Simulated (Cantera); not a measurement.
Mixture: C2H4 : O2 : N2 = 1 : 2.5 : 9.4 (molar parts), at 270000 Pa, adiabatic and at constant volume. Ignition delay is the time to a rise of 400 K.

Detailed kinetics in Cantera: GRI-Mech 3.0 (53 species, 325 reactions). GRI-Mech 3.0 was tuned for natural gas; its chemistry of ethylene as a main component is partial and can be far from experiment.

Question: What does this change do: pressure from 270000 Pa to 101000 Pa?

Answer: 
```json
[
 {"quantity": "delay at 1275 K", "before": "0.109 ms", "after": "0.129 ms"},
 {"quantity": "delay at 1375 K", "before": "28.2 µs", "after": "55.0 µs"},
 {"quantity": "delay at 1475 K", "before": "14.0 µs", "after": "31.8 µs"},
 {"quantity": "delay at 1575 K", "before": "8.65 µs", "after": "21.0 µs"},
 {"quantity": "delay at 1675 K", "before": "5.97 µs", "after": "15.0 µs"},
 {"quantity": "delay at 1775 K", "before": "4.39 µs", "after": "11.2 µs"},
 {"quantity": "apparent activation energy between 1575 and 1775 K", "before": "79 kJ/mol", "after": "73 kJ/mol"}
]
```

Question: What does this change do: C2H4 1 to 1.9 parts?

Answer: 
| quantity | before | after |
|---|---|---|
| delay at 1275 K | 0.109 ms | 0.125 ms |
| delay at 1375 K | 28.2 µs | 27.3 µs |
| delay at 1475 K | 14.0 µs | 12.5 µs |
| delay at 1575 K | 8.65 µs | 7.53 µs |
| delay at 1675 K | 5.97 µs | 5.19 µs |
| delay at 1775 K | 4.39 µs | 3.85 µs |
| apparent activation energy between 1575 and 1775 K | 79 kJ/mol | 78 kJ/mol |
